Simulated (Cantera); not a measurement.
Input: 1 mol CHF₃, 0.085 mol HCl, held at 3348 K and 1.00 bar.

These are equilibrium values from Cantera (NASA tables, ideal gas, pure condensed phases), not measurements of a reactor. Candidate condensed phases: C, C₆H₆, C₇H₈, C₈H₁₈; 118 gas species. Gases not in the tables: C₂F₆ and larger saturated fluorocarbons. Equilibrium is a limit: real reactors are often held back by kinetics, nucleation or transport.

Base state: HF 0.397, F 0.336, CF₂ 0.146, CF 0.0738, Cl 0.0307, C₃ 0.00853, H 0.00219, CF₃ 0.00161 (mole fractions); condensed: C(graphite).

What changes in the equilibrium state with this change: temperature from 3348 K to 1725 K?


```json
[
 {"species": "HF", "before": "0.397", "after": "0.647"},
 {"species": "CF₄", "before": "0.000349", "after": "0.303"},
 {"species": "HCl", "before": "0.000591", "after": "0.0300"},
 {"species": "F", "before": "0.336", "after": "4.02e-5"},
 {"species": "CF", "before": "0.0738", "after": "3.82e-8"},
 {"species": "CF₂", "before": "0.146", "after": "0.000433"},
 {"species": "Cl", "before": "0.0307", "after": "0.0128"},
 {"species": "C₃", "before": "0.00853", "after": "<1e-9"},
 {"species": "C", "before": "0.000981", "after": "<1e-9"},
 {"species": "C₂", "before": "0.000929", "after": "<1e-9"},
 {"species": "C(graphite), mol", "before": "0.313", "after": "0.508"}
]
```
